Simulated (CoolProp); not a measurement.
A single-stage vapour-compression cycle with R1234yf: evaporating at 268.15 K (dew point), condensing at 289.15 K (bubble point), superheat 5 K, subcooling 2 K, compressor efficiency 0.75, no pressure losses. Each further row changes one setting.

Values from CoolProp's reference Helmholtz-energy equation of state, Lemmon 2022.

```tsv
case	cooling COP	pressure ratio	discharge temperature (K)	refrigerating effect (kJ/kg)	volumetric capacity (kJ/m³)
as stated	8.72	1.98	297.0	146	2130
evaporating temperature 273.15 K	11.9	(withheld)	(withheld)	150	(withheld)
condensing temperature 284.15 K	11.8	(withheld)	(withheld)	153	2220
subcooling 7 K	(withheld)	1.98	297.0	153	2220
superheat 15 K	8.82	1.98	307.0	155	(withheld)
compressor efficiency 0.65	(withheld)	1.98	299.6	146	2130
```

Question: Complete the blanks.

Answer: 
- evaporating temperature 273.15 K, pressure ratio: 1.66
- evaporating temperature 273.15 K, discharge temperature (K): 296.2
- evaporating temperature 273.15 K, volumetric capacity (kJ/m³): 2570
- condensing temperature 284.15 K, pressure ratio: 1.70
- condensing temperature 284.15 K, discharge temperature (K): 291.5
- subcooling 7 K, cooling COP: 9.12
- superheat 15 K, volumetric capacity (kJ/m³): 2150
- compressor efficiency 0.65, cooling COP: 7.56
